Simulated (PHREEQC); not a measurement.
Part of a PHREEQC output (ion-association model, phreeqc.dat) (species under 1e-09 mol/kgw left out):

```
Initial solution 1.

-----------------------------Solution composition------------------------------

	Elements           Molality       Moles

	N(5)              5.800e-03   5.800e-03
	Pb                2.900e-03   2.900e-03

----------------------------Description of solution----------------------------

                                       pH  =   5.203      Charge balance
                                       pe  =   4.000
    Specific Conductance (µS/cm,  65°C)  = 1471
                        Density (g/cm³)  =   0.98136
                               Volume (L)  =   1.01998
                        Activity of water  =   1.000
                 Ionic strength (mol/kgw)  =   8.392e-03
                       Mass of water (kg)  =   1.000e+00
                 Total alkalinity (eq/kg)  =   9.426e-14
                       Temperature (°C)  =  65.00
                  Electrical balance (eq)  =   2.594e-11
 Percent error, 100*(Cat-|An|)/(Cat+|An|)  =   0.00
                               Iterations  =   5
                                  Total H  = 1.110124e+02
                                  Total O  = 5.552362e+01

----------------------------Distribution of species----------------------------

                                               Log       Log       Log    mole V
   Species          Molality    Activity  Molality  Activity     Gamma  cm³/mol

   H+              6.864e-06   6.266e-06    -5.163    -5.203    -0.040      0.00
   OH-             2.228e-08   2.005e-08    -7.652    -7.698    -0.046     -3.99
   H2O             5.551e+01   9.999e-01     1.744    -0.000     0.000     18.37
N(5)          5.800e-03
   NO3-            5.649e-03   5.078e-03    -2.248    -2.294    -0.046     31.81
   PbNO3+          1.510e-04   1.361e-04    -3.821    -3.866    -0.045     (0)
Pb            2.900e-03
   Pb+2            2.742e-03   1.813e-03    -2.562    -2.742    -0.180    -16.06
   PbNO3+          1.510e-04   1.361e-04    -3.821    -3.866    -0.045     (0)
   PbOH+           6.254e-06   5.640e-06    -5.204    -5.249    -0.045     (0)
   Pb2OH+3         5.806e-07   2.289e-07    -6.236    -6.640    -0.404     (0)
   Pb3(OH)4+2      1.528e-09   1.010e-09    -8.816    -8.996    -0.180     (0)

------------------------------Saturation indices-------------------------------

  Phase               SI** log IAP   log K(338 K,   1 atm)

  H2(g)           -18.57    -21.71   -3.14  H2
  H2O(g)           -0.61     -0.00    0.61  H2O
  O2(g)           -34.50    -37.58   -3.08  O2
  Pb(OH)2           0.73      7.66    6.94  Pb(OH)2

**For a gas, SI = log10(fugacity). Fugacity = pressure * phi / 1 atm.
  For ideal gases, phi = 1.
```

**Question.** What share of the N does its main species hold, and what mean charge does dissolved N carry?

**Answer.** NO3- holds 97 % of the N; over all its species the charge per N is -0.95.

This is a speciation only: nothing precipitates in the calculation. The solution is supersaturated, for example in Pb(OH)2, so a real one may precipitate; this is no full list. Constants without temperature data keep their 25 °C values here. Rows of some solids may be left out of the saturation table. The pe isn't typed and stays at its default of 4, so the indices of metals, sulfur and redox gases mean little. Solids whose constants lack an enthalpy keep their 25 °C log K in the table.
